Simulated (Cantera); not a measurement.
Input: 1 mol SiF4, a varied amount of CH4, 15 mol H2, equilibrated at 0.240 bar.

These are equilibrium values from Cantera (NASA tables, ideal gas, pure condensed phases), not measurements of a reactor. Candidate condensed phases: C, C6H6, C7H8, C8H18, Si, SiC; 113 gas species. The tables' values for SiF2, SiF3 are old estimates. Rates play no part.

Stable condensed phases, one row left out:

```
T in °C \ n(CH4) in mol
         0.081  0.25  0.42  0.58  0.75  0.92   1.1   1.3   1.4   1.6   1.8
   2350      A     A     A     A     B     B     B     B     B     B     B
   2250      A     A     B     B     B     B     B     B     B     B     B
   2050      A     B     B     B     B     B     B     B     B     B     B
   1950      A     B     B     B     B     B     B     B     B     B     B
   1850      B     B     B     B     B     B     B     B     B     B     B
   1750      B     B     B     B     B     B     C     C     C     C     C
   1650      B     C     C     C     C     C     C     C     C     C     C
   1550      C     C     C     C     C     C     C     C     C     C     C
   1450      C     C     C     C     C     C     C     C     C     C     C
```

A: gas only; B: C; C: C + SiC.

### Question
Give the row for 2150 °C.

### Answer
0.081: gas only; 0.25: C; 0.42: C; 0.58: C; 0.75: C; 0.92: C; 1.1: C; 1.3: C; 1.4: C; 1.6: C; 1.8: C.
